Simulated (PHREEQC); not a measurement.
Part of a PHREEQC output (ion-association model, phreeqc.dat) (species under 1e-09 mol/kgw left out):

```
Initial solution 1.

-----------------------------Solution composition------------------------------

	Elements           Molality       Moles

	C(4)              1.589e-03   1.589e-03  Equilibrium with CO2(g)
	Cl                1.400e-04   1.400e-04
	K                 1.400e-04   1.400e-04
	Na                2.300e-03   2.300e-03
	P                 5.400e-02   5.400e-02

----------------------------Description of solution----------------------------

                                       pH  =   1.910      Charge balance
                                       pe  =   4.000
    Specific Conductance (µS/cm,  62°C)  = 9830
                        Density (g/cm³)  =   0.98513
                               Volume (L)  =   1.02060
                        Activity of water  =   0.999
                 Ionic strength (mol/kgw)  =   1.628e-02
                       Mass of water (kg)  =   1.000e+00
                 Total alkalinity (eq/kg)  =  -5.170e-02
                       Total CO2 (mol/kg)  =   1.589e-03
                       Temperature (°C)  =  62.00
                  Electrical balance (eq)  =  -1.039e-15
 Percent error, 100*(Cat-|An|)/(Cat+|An|)  =  -0.00
                               Iterations  =  17
                                  Total H  = 1.111721e+02
                                  Total O  = 5.572539e+01

----------------------------Distribution of species----------------------------

                                               Log       Log       Log    mole V
   Species          Molality    Activity  Molality  Activity     Gamma  cm³/mol

   H+              1.384e-02   1.232e-02    -1.859    -1.910    -0.051      0.00
   H2O             5.551e+01   9.988e-01     1.744    -0.001     0.000     18.34
C(4)          1.589e-03
   CO2             1.588e-03   1.594e-03    -2.799    -2.797     0.002     36.30
   (CO2)2          1.251e-07   1.255e-07    -6.903    -6.901     0.002     72.61
   HCO3-           7.508e-08   6.587e-08    -7.124    -7.181    -0.057     25.93
Cl            1.400e-04
   Cl-             1.400e-04   1.219e-04    -3.854    -3.914    -0.060     18.13
K             1.400e-04
   K+              1.400e-04   1.218e-04    -3.854    -3.914    -0.061      9.86
Na            2.300e-03
   Na+             2.300e-03   2.011e-03    -2.638    -2.697    -0.058     -0.10
P             5.400e-02
   H3PO4           3.786e-02   3.801e-02    -1.422    -1.420     0.002     48.72
   H2PO4-          1.614e-02   1.416e-02    -1.792    -1.849    -0.057     32.25
   HPO4-2          1.459e-07   8.582e-08    -6.836    -7.066    -0.231      5.02

------------------------------Saturation indices-------------------------------

  Phase               SI** log IAP   log K(335 K,   1 atm)

  CO2(g)           -1.00     -2.80   -1.80  CO2	 Pressure   0.1 atm, phi 1.000
  H2(g)           -11.97    -15.11   -3.14  H2
  H2O(g)           -0.67     -0.00    0.67  H2O
  Halite           -8.21     -6.61    1.60  NaCl
  O2(g)           -48.47    -51.54   -3.07  O2
  Sylvite          -8.89     -7.83    1.06  KCl

**For a gas, SI = log10(fugacity). Fugacity = pressure * phi / 1 atm.
  For ideal gases, phi = 1.
```

**Question.** What share of the P does its main species hold, and what mean charge does dissolved P carry?

**Answer.** H3PO4 holds 70 % of the P; over all its species the charge per P is -0.30.

This is a speciation only: nothing precipitates in the calculation. Species that the database lacks are ignored. At this temperature some constants are extrapolated from 25 °C, and those without enthalpy data are left unchanged. Rows of some solids may be left out of the saturation table. The pe isn't typed and stays at its default of 4, so the indices of metals, sulfur and redox gases mean little. Solids whose constants lack an enthalpy keep their 25 °C log K in the table.
